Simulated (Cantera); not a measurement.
Feed: 1 mol Cu, 4.9 mol NH3, 3.9 mol CO, at 19000 Pa.

These are equilibrium values from Cantera (NASA tables, ideal gas, pure condensed phases), not measurements of a reactor. Candidate condensed phases: C, C6H6, C7H8, C8H18, Cu, CuO, Cu(OH)2, Cu2O, H2O; 139 gas species. Kinetics and transport are ignored.

x: gas mole fraction; n: condensed amount in mol.

```csv
T (°C),x H2,x CO,x N2,x Cu,x H2O,x CH4,n C(graphite),n Cu(s),n Cu(l)
877,0.534,0.283,0.179,1.52e-8,[?],0.00127,0.00909,1.00,0
977,0.536,0.284,0.179,2.44e-7,[?],0.000572,0,1.000,0
1077,0.536,0.284,0.179,2.57e-6,[?],0.000224,0,1.000,0
1177,0.536,0.285,0.179,1.81e-5,[?],8.34e-5,0,0,1.000
1277,0.536,0.285,0.179,9.77e-5,0.000131,2.97e-5,0,0,0.999
1377,0.536,0.284,0.179,0.000427,0.000124,1.09e-5,0,0,0.994
1477,0.535,0.284,0.178,0.00157,0.000121,4.36e-6,0,0,0.978
```

**Question.** What belongs in the gaps?

**Answer.** 
- 877, x H2O: 0.00135
- 977, x H2O: 0.000456
- 1077, x H2O: 0.000234
- 1177, x H2O: 0.000156
